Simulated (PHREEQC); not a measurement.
Solution (20 °C): 0.01 mol H3AsO3, 0.021 mol H2SO4 and 0.29 mol ZnSO4 per kg of water. It is in equilibrium with CO2 at log p = -3.4 (atm). Otherwise closed; pH follows from the charge balance.

The numbers come from PHREEQC with the ion-association model, wateq4f.dat.

Each row changes one thing in this solution. Precipitation was switched off in this run.

| case | pH | ionic strength (mol/kgw) | Zn+2 (mol/kgw) | ZnSO4 (mol/kgw) | Zn(SO4)2-2 (mol/kgw) | HSO4- (mol/kgw) | SI of Goslarite (ZnSO4:7H2O) | SI of Arsenolite (As2O3) |
|---|---|---|---|---|---|---|---|---|
| as made | 1.91 | 0.552 | 0.135 | 0.103 | 0.0520 | 0.0256 | -1.31 | -2.42 |
| H3AsO3 from 0.01 to 0.02 mol/kgw | 1.91 | 0.552 | 0.135 | 0.103 | 0.0520 | 0.0256 | -1.31 | -1.82 |
| H2SO4 from 0.021 to 0.105 mol/kgw | 1.20 | 0.647 | 0.146 | 0.0982 | 0.0460 | 0.126 | -1.33 | (withheld) |
| H2SO4 from 0.021 to 0.0231 mol/kgw | 1.86 | 0.555 | 0.135 | 0.103 | (withheld) | 0.0282 | -1.31 | -2.42 |
| 0.068 mol/kgw NaAsO2 added | 7.82 | 0.573 | (withheld) | 0.101 | 0.0574 | 3.54e-8 | -1.32 | -0.67 |
| temperature from 20 to 90 °C | 2.48 | 0.530 | 0.135 | 0.116 | 0.0386 | 0.0375 | -1.93 | -3.45 |
| 0.03 mol/kgw CO2 added | 1.91 | 0.552 | 0.135 | 0.103 | 0.0520 | 0.0256 | -1.31 | -2.42 |

### Question
Fill in the missing entries.

### Answer

- H2SO4 from 0.021 to 0.105 mol/kgw, SI of Arsenolite (As2O3): -2.43
- H2SO4 from 0.021 to 0.0231 mol/kgw, Zn(SO4)2-2 (mol/kgw): 0.0519
- 0.068 mol/kgw NaAsO2 added, Zn+2 (mol/kgw): 0.120

Some of these states are supersaturated (in Zn(OH)2-e, Zn4(OH)6SO4, for instance). Away from 25 °C the constants follow the database's enthalpies or fits; those with neither stay at their 25 °C values.
